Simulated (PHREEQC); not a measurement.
PHREEQC input (ion-association model, phreeqc.dat):

```
SOLUTION 1
  temp 85
  units mol/kgw
  pH 7 charge
  Cl 0.363
  Na 0.003
  S(6) 0.00056
  Mn(2) 0.00056
END
```

Output (species under 1e-08 mol/kgw left out):

```
Initial solution 1.

-----------------------------Solution composition------------------------------

	Elements           Molality       Moles

	Cl                3.630e-01   3.630e-01
	Mn(2)             5.600e-04   5.600e-04
	Na                3.000e-03   3.000e-03
	S(6)              5.600e-04   5.600e-04

----------------------------Description of solution----------------------------

                                       pH  =   0.567      Charge balance
                                       pe  =   4.000
    Specific Conductance (µS/cm,  85°C)  = 293170
                        Density (g/cm³)  =   0.97538
                               Volume (L)  =   1.03896
                        Activity of water  =   0.988
                 Ionic strength (mol/kgw)  =   3.638e-01
                       Mass of water (kg)  =   1.000e+00
                 Total alkalinity (eq/kg)  =  -3.600e-01
                       Temperature (°C)  =  85.00
                  Electrical balance (eq)  =  -2.538e-12
 Percent error, 100*(Cat-|An|)/(Cat+|An|)  =  -0.00
                               Iterations  =   9
                                  Total H  = 1.113724e+02
                                  Total O  = 5.550846e+01

----------------------------Distribution of species----------------------------

                                               Log       Log       Log    mole V
   Species          Molality    Activity  Molality  Activity     Gamma  cm³/mol

   H+              3.595e-01   2.710e-01    -0.444    -0.567    -0.123      0.00
   H2O             5.551e+01   9.877e-01     1.744    -0.005     0.000     18.60
Cl            3.630e-01
   Cl-             3.628e-01   2.322e-01    -0.440    -0.634    -0.194     18.01
   MnCl+           1.374e-04   9.239e-05    -3.862    -4.034    -0.172      0.94
   MnCl2           8.612e-06   9.364e-06    -5.065    -5.029     0.036     46.29
   MnCl3-          8.905e-07   5.988e-07    -6.050    -6.223    -0.172     42.18
Mn(2)         5.600e-04
   Mn+2            4.130e-04   9.768e-05    -3.384    -4.010    -0.626    -17.76
   MnCl+           1.374e-04   9.239e-05    -3.862    -4.034    -0.172      0.94
   MnCl2           8.612e-06   9.364e-06    -5.065    -5.029     0.036     46.29
   MnCl3-          8.905e-07   5.988e-07    -6.050    -6.223    -0.172     42.18
   MnSO4           1.267e-07   1.378e-07    -6.897    -6.861     0.036      8.27
Na            3.000e-03
   Na+             3.000e-03   2.074e-03    -2.523    -2.683    -0.160      0.79
   NaSO4-          6.394e-08   4.366e-08    -7.194    -7.360    -0.166     14.83
S(6)          5.600e-04
   HSO4-           5.443e-04   3.815e-04    -3.264    -3.419    -0.154     42.08
   SO4-2           1.548e-05   3.060e-06    -4.810    -5.514    -0.704     18.41
   MnSO4           1.267e-07   1.378e-07    -6.897    -6.861     0.036      8.27
   NaSO4-          6.394e-08   4.366e-08    -7.194    -7.360    -0.166     14.83

------------------------------Saturation indices-------------------------------

  Phase               SI** log IAP   log K(358 K,   1 atm)

  H2(g)            -9.38    -12.50   -3.12  H2
  H2O(g)           -0.25     -0.01    0.25  H2O
  Halite           -4.93     -3.32    1.61  NaCl
  Hausmannite     -48.19      0.48   48.67  Mn3O4
  Manganite       -23.66      1.68   25.34  MnOOH
  O2(g)           -48.16    -51.27   -3.11  O2
  Pyrochroite     -18.09     -2.89   15.20  Mn(OH)2
  Pyrolusite      -27.14      6.24   33.38  MnO2:H2O

**For a gas, SI = log10(fugacity). Fugacity = pressure * phi / 1 atm.
  For ideal gases, phi = 1.
```

Precipitation was switched off in this run. Species that the database lacks are ignored. Away from 25 °C the constants follow the database's enthalpies or fits; those with neither stay at their 25 °C values. Rows of some solids may be left out of the saturation table. The pe isn't typed and stays at its default of 4, so the indices of metals, sulfur and redox gases mean little. Solids whose constants lack an enthalpy keep their 25 °C log K in the table.
